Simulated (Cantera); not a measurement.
Charge: 1 mol Pb, 2.3 mol NH3, 32 mol CO, at 750 Torr.

Cantera equilibrium calculation (NASA polynomials, part measured and part estimated; ideal gas, pure solids and liquids). Candidate condensed phases: C, C6H6, C7H8, C8H18, H2O, Pb, PbO, PbO2, Pb3O4; 139 gas species. The numbers say what is thermodynamically allowed, not how fast it happens.

### Question
At 1075 K, list the 6 most abundant gas species with their mole fractions, and the condensed phases.

### Answer
CO 0.780, H2 0.0930, CO2 0.0828, N2 0.0343, H2O 0.00917, CH4 0.000390. Condensed: C(graphite) + Pb(l).
